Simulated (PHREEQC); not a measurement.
Part of a PHREEQC output (ion-association model, wateq4f.dat) (species under 1e-09 mol/kgw left out):

```
Initial solution 1.

-----------------------------Solution composition------------------------------

	Elements           Molality       Moles

	F                 1.540e-01   1.540e-01
	Si                2.000e-02   2.000e-02

----------------------------Description of solution----------------------------

                                       pH  =   1.461      Charge balance
                                       pe  =   4.000
                        Activity of water  =   0.998
                 Ionic strength (mol/kgw)  =   6.083e-02
                       Mass of water (kg)  =   1.000e+00
                 Total alkalinity (eq/kg)  =  -1.540e-01
                       Temperature (°C)  =  20.00
                  Electrical balance (eq)  =  -2.501e-11
 Percent error, 100*(Cat-|An|)/(Cat+|An|)  =  -0.00
                               Iterations  =  12
                                  Total H  = 1.110864e+02
                                  Total O  = 5.550622e+01

----------------------------Distribution of species----------------------------

                                               Log       Log       Log    mole V
   Species          Molality    Activity  Molality  Activity     Gamma  cm³/mol

   H+              4.083e-02   3.458e-02    -1.389    -1.461    -0.072      0.00
   H2O             5.551e+01   9.984e-01     1.744    -0.001     0.000     18.05
F             1.540e-01
   HF              2.810e-02   2.850e-02    -1.551    -1.545     0.006     (0)
   SiF6-2          2.000e-02   8.824e-03    -1.699    -2.054    -0.355     (0)
   H2F2            2.494e-03   2.529e-03    -2.603    -2.597     0.006     (0)
   F-              7.516e-04   6.008e-04    -3.124    -3.221    -0.097     (0)
   HF2-            7.881e-05   6.300e-05    -4.103    -4.201    -0.097     (0)
Si            2.000e-02
   SiF6-2          2.000e-02   8.824e-03    -1.699    -2.054    -0.355     (0)
   H4SiO4          5.322e-08   5.398e-08    -7.274    -7.268     0.006     (0)

------------------------------Saturation indices-------------------------------

  Phase               SI** log IAP   log K(293 K,   1 atm)

  Chalcedony       -3.66     -7.27   -3.61  SiO2
  Cristobalite     -3.61     -7.27   -3.66  SiO2
  H2(g)           -10.92    -14.05   -3.13  H2
  H2O(g)           -1.64     -0.00    1.64  H2O
  O2(g)           -63.07    -65.92   -2.85  O2
  Quartz           -3.21     -7.27   -4.06  SiO2
  Silicagel        -4.19     -7.27   -3.07  SiO2
  SiO2(a)          -4.51     -7.27   -2.75  SiO2

**For a gas, SI = log10(fugacity). Fugacity = pressure * phi / 1 atm.
  For ideal gases, phi = 1.
```

Problem. What share of the F does its main species hold, and what mean charge does dissolved F carry?

Solution. SiF6-2 holds 78 % of the F; over all its species the charge per F is -0.27.

Precipitation was switched off in this run. Complexes and solids missing from the database can't appear. SiF6-2 is the database's only silicon fluoride. Rows of some solids may be left out of the saturation table. The pe isn't typed and stays at its default of 4, so the indices of metals, sulfur and redox gases mean little.
